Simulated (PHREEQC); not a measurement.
PHREEQC input (ion-association model, phreeqc.dat):

```
SOLUTION 1
  temp 25
  units mol/kgw
  pH 7 charge
  P 0.032
  K 0.03283
  Cl 0.17
  Na 0.17
END
```

Output (species under 1e-10 mol/kgw left out):

```
Initial solution 1.

-----------------------------Solution composition------------------------------

	Elements           Molality       Moles

	Cl                1.700e-01   1.700e-01
	K                 3.283e-02   3.283e-02
	Na                1.700e-01   1.700e-01
	P                 3.200e-02   3.200e-02

----------------------------Description of solution----------------------------

                                       pH  =   5.199      Charge balance
                                       pe  =   4.000
    Specific Conductance (µS/cm,  25°C)  = 19615
                        Density (g/cm³)  =   1.00695
                               Volume (L)  =   1.00732
                        Activity of water  =   0.993
                 Ionic strength (mol/kgw)  =   2.035e-01
                       Mass of water (kg)  =   1.000e+00
                 Total alkalinity (eq/kg)  =   8.300e-04
                       Temperature (°C)  =  25.00
                  Electrical balance (eq)  =   2.278e-13
 Percent error, 100*(Cat-|An|)/(Cat+|An|)  =   0.00
                               Iterations  =  11
                                  Total H  = 1.110756e+02
                                  Total O  = 5.563422e+01

----------------------------Distribution of species----------------------------

                                               Log       Log       Log    mole V
   Species          Molality    Activity  Molality  Activity     Gamma  cm³/mol

   H+              7.935e-06   6.323e-06    -5.100    -5.199    -0.099      0.00
   OH-             2.253e-09   1.590e-09    -8.647    -8.799    -0.152     -3.49
   H2O             5.551e+01   9.931e-01     1.744    -0.003     0.000     18.07
Cl            1.700e-01
   Cl-             1.700e-01   1.214e-01    -0.770    -0.916    -0.146     18.46
K             3.283e-02
   K+              3.282e-02   2.331e-02    -1.484    -1.632    -0.148      9.35
   KHPO4-          1.389e-05   1.035e-05    -4.857    -4.985    -0.128     38.74
Na            1.700e-01
   Na+             1.699e-01   1.269e-01    -0.770    -0.896    -0.127     -0.93
   NaHPO4-         7.562e-05   5.634e-05    -4.121    -4.249    -0.128     48.09
P             3.200e-02
   H2PO4-          3.112e-02   2.319e-02    -1.507    -1.635    -0.128     33.83
   HPO4-2          7.690e-04   2.277e-04    -3.114    -3.643    -0.529      8.29
   NaHPO4-         7.562e-05   5.634e-05    -4.121    -4.249    -0.128     48.09
   H3PO4           2.060e-05   2.159e-05    -4.686    -4.666     0.020     47.41
   KHPO4-          1.389e-05   1.035e-05    -4.857    -4.985    -0.128     38.74
   PO4-3           3.239e-10   1.623e-11    -9.490   -10.790    -1.300    -19.88

------------------------------Saturation indices-------------------------------

  Phase               SI** log IAP   log K(298 K,   1 atm)

  H2(g)           -18.45    -21.55   -3.10  H2
  H2O(g)           -1.51     -0.00    1.50  H2O
  Halite           -3.38     -1.81    1.57  NaCl
  O2(g)           -46.40    -49.29   -2.89  O2
  Sylvite          -3.45     -2.55    0.90  KCl

**For a gas, SI = log10(fugacity). Fugacity = pressure * phi / 1 atm.
  For ideal gases, phi = 1.
```

This is a speciation only: nothing precipitates in the calculation. Complexes and solids missing from the database can't appear. Rows of some solids may be left out of the saturation table. The pe isn't typed and stays at its default of 4, so the indices of metals, sulfur and redox gases mean little.
